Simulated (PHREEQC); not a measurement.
Make-up at 94 °C: 0.057 mol Cu(BF4)2, 0.0015 mol H2SO4 and 0.021 mol Na2SO4 per kg of water. Closed to the air; pH follows from the charge balance.

Computed with PHREEQC (ion-association model, wateq4f.dat).

Q: Give the saturation index SI = log(IAP/K) of Cu(OH)2 (Cu(OH)2), CuF2:2H2O (CuF2:2H2O), Chalcanthite (CuSO4:5H2O), Tenorite (CuO), before anything precipitates. Which could form?

A: Cu(OH)2 -2.80; CuF2:2H2O -2.01; Chalcanthite -2.07; Tenorite -1.78. All of them are undersaturated. (pH 2.81.)

Away from 25 °C the constants follow the database's enthalpies or fits; those with neither stay at their 25 °C values. Real BF4- forms and hydrolyses slowly; the run takes it at equilibrium.
